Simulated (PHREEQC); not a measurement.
PHREEQC input (ion-association model, wateq4f.dat):

```
SOLUTION 1
  temp 25
  units mmol/kgw
  pH 7 charge
  K 21
  N(5) 10
  B 0.097
END
```

Output (species under 1e-10 mol/kgw left out):

```
Initial solution 1.

-----------------------------Solution composition------------------------------

	Elements           Molality       Moles

	B                 9.700e-05   9.700e-05
	K                 2.100e-02   2.100e-02
	N(5)              1.000e-02   1.000e-02

----------------------------Description of solution----------------------------

                                       pH  =  11.974      Charge balance
                                       pe  =   4.000
                        Activity of water  =   0.999
                 Ionic strength (mol/kgw)  =   2.100e-02
                       Mass of water (kg)  =   1.000e+00
                 Total alkalinity (eq/kg)  =   1.100e-02
                       Temperature (°C)  =  25.00
                  Electrical balance (eq)  =  -1.908e-17
 Percent error, 100*(Cat-|An|)/(Cat+|An|)  =  -0.00
                               Iterations  =   9
                                  Total H  = 1.110235e+02
                                  Total O  = 5.554741e+01

----------------------------Distribution of species----------------------------

                                               Log       Log       Log    mole V
   Species          Molality    Activity  Molality  Activity     Gamma  cm³/mol

   OH-             1.090e-02   9.423e-03    -1.962    -2.026    -0.063     (0)
   H2O             5.551e+01   9.993e-01     1.744    -0.000     0.000     18.07
B             9.700e-05
   H2BO3-          9.685e-05   8.318e-05    -4.014    -4.080    -0.066     (0)
   H3BO3           1.527e-07   1.535e-07    -6.816    -6.814     0.002     (0)
K             2.100e-02
   K+              2.100e-02   1.816e-02    -1.678    -1.741    -0.063     (0)
N(5)          1.000e-02
   NO3-            1.000e-02   8.616e-03    -2.000    -2.065    -0.065     (0)

------------------------------Saturation indices-------------------------------

  Phase               SI** log IAP   log K(298 K,   1 atm)

  H2(g)           -31.95    -35.10   -3.15  H2
  H2O(g)           -1.51     -0.00    1.51  H2O
  O2(g)           -19.29    -22.18   -2.89  O2

**For a gas, SI = log10(fugacity). Fugacity = pressure * phi / 1 atm.
  For ideal gases, phi = 1.
```

No solid was allowed to form. Rows of some solids may be left out of the saturation table. The pe isn't typed and stays at its default of 4, so the indices of metals, sulfur and redox gases mean little.
